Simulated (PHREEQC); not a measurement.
A solution holds 15 mmol/kgw CuSO4, 4.3 mmol/kgw H2SO4 and 1.1 mmol/kgw KCl, at 20 °C. Closed to the air; pH follows from the charge balance.

All values are PHREEQC results (ion-association model, phreeqc.dat), not measurements.

Each row changes one thing in this solution. No solid was allowed to form.

| case | pH | ionic strength (mol/kgw) | SO4-2 (mol/kgw) | HSO4- (mol/kgw) |
|---|---|---|---|---|
| as made | 2.31 | 0.0480 | 0.0114 | 0.00281 |
| CuSO4 from 0.015 to 0.075 mol/kgw | 2.50 | 0.168 | 0.0404 | 0.00466 |
| CuSO4 replaced by K2SO4 at the same molality | 2.34 | 0.0498 | 0.0147 | 0.00330 |
| diluted 5-fold with water | 2.88 | 0.0119 | 0.00300 | 0.000253 |
| temperature from 20 to 15 °C | 2.29 | 0.0485 | 0.0116 | 0.00266 |
| temperature from 20 to 90 °C | 2.63 | 0.0422 | 0.00849 | 0.00580 |
| KCl replaced by SrCl2 at the same molality | 2.30 | 0.0494 | 0.0112 | 0.00277 |
| temperature from 20 to 85 °C | 2.59 | 0.0425 | 0.00868 | 0.00557 |

Some of these states are supersaturated (in Celestite, for instance). Away from 25 °C the constants follow the database's enthalpies or fits; those with neither stay at their 25 °C values.
